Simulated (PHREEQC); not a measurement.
0.048 mol of Pyrite (FeS2) reacts with 1 kg of water holding 0.14 mmol/kgw CaCl2 at 25 °C by the database's rate law, with log area 1.5 (m² per mol), exponents 0.67, 0.5 (O2) and -0.11 (H+). Oxygen alone is held at its pressure in air (log pO2 = -0.68). CO2 from the air is kept out. Precipitation was switched off in this run.

Model: ion-association model, phreeqc.dat, run in PHREEQC.

Task: Predict pH, dissolved Fe (mol/kgw) at time (s) = 20000, 126000, 1260000, 2000000.

Result: 
```csv
time (s),pH,dissolved Fe (mol/kgw)
20000,4.50,1.11e-5
126000,3.83,5.85e-5
1260000,3.12,0.000478
2000000,3.00,0.000731
```

Along this series the solution becomes supersaturated in solids that the run did not let form, among them Fe(OH)3(a). Species that the database lacks are ignored.
